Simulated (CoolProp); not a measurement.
A single-stage vapour-compression cycle with R1234yf: evaporating at 264.15 K (dew point), condensing at 305.15 K (bubble point), superheat 0 K, subcooling 2 K, compressor efficiency 0.85, no pressure losses. Each further row changes one setting.

The numbers come from the reference Helmholtz-energy equation of state, Lemmon 2022 in CoolProp.

```
case                              cooling COP  pressure ratio  discharge temperature (K)  refrigerating effect (kJ/kg)  volumetric capacity (kJ/m³)
--------------------------------  -----------  --------------  -------------------------  ----------------------------  ---------------------------
as stated                                4.35            3.59                      306.3                           117                         1520
evaporating temperature 269.15 K         5.20            3.01                      305.9                           120                         1860
condensing temperature 300.15 K          5.16            3.14                      301.4                           124                         1610
subcooling 7 K                           4.61            3.59                      306.3                           124                         1610
superheat 10 K                           4.44            3.59                      316.0                           126                         1560
compressor efficiency 0.75               3.84            3.59                      309.6                           117                         1520
```
